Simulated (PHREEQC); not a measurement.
Predominance of As at 25 °C: total As 0.003 mol/kgw, Br 0.00039, in an inert sodium salt; pH is set by adding NaOH or an inert acid, and the ionic strength runs from 0.11 to 0.27 mol/kgw over the map. No CO2 enters from the air. The second axis is pe, inside the stability field of water, with full redox equilibrium. Only these solids could form: Arsenolite, As_native.  Each point names the form that holds most of the As.

Equilibrium calculation in PHREEQC: ion-association model, wateq4f.dat.

### Question
At pe = 17, how does the predominant form change with pH (grid from 1 to 3, step 1)?

### Answer
H3AsO4 (aq) at pH 1 to 2; H2AsO4- at pH 3.

### Question
At pe = -1, how does the predominant form change with pH (grid from 2 to 13, step 1)?

### Answer
As_native (solid) at pH 2 to 4; H3AsO3 (aq) at pH 5 to 7; HAsO4-2 at pH 8 to 11; AsO4-3 at pH 12 to 13.

Phases and species missing from the database can't appear, and slow reactions may keep a real system off this map.  Bromine and chlorine redox is not in the database.
